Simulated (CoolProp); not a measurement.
A single-stage vapour-compression cycle with R1234ze(E): evaporating at 231.15 K (dew point), condensing at 258.15 K (bubble point), superheat 2 K, subcooling 0 K, compressor efficiency 0.7, no pressure losses. Each further row changes one setting.

Model: reference Helmholtz-energy equation of state, Thol 2016, in CoolProp.

```
case                              cooling COP  pressure ratio  discharge temperature (K)  refrigerating effect (kJ/kg)  volumetric capacity (kJ/m³)
--------------------------------  -----------  --------------  -------------------------  ----------------------------  ---------------------------
as stated                                5.41            3.64                      275.5                           176                          347
evaporating temperature 236.15 K         6.92            2.79                      272.1                           179                          454
condensing temperature 253.15 K          6.78            2.94                      268.3                           182                          360
subcooling 5 K                           5.61            3.64                      275.5                           182                          360
superheat 12 K                           5.41            3.64                      286.2                           183                          347
compressor efficiency 0.6                4.64            3.64                      281.8                           176                          347
```
